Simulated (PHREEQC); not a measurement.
Make-up at 20 °C: 44 mmol/kgw NH4HF2, 0.27 mmol/kgw (NH4)2SiF6 and 15.8 mmol/kgw H3BO3. Closed to the air; pH follows from the charge balance.

All values are PHREEQC results (ion-association model, phreeqc.dat), not measurements.

Task: Give the saturation index SI = log(IAP/K) of SiO2(a) (SiO2), Quartz (SiO2), Chalcedony (SiO2), before anything precipitates. Which could form?

Result: SiO2(a) -5.01; Quartz -3.71; Chalcedony -4.15. All of them are undersaturated. (pH 4.18.)

SiF6-2 is the database's only silicon fluoride. Real BF4- forms and hydrolyses slowly; the run takes it at equilibrium.

A positive SI says that a solid can form, not how fast.
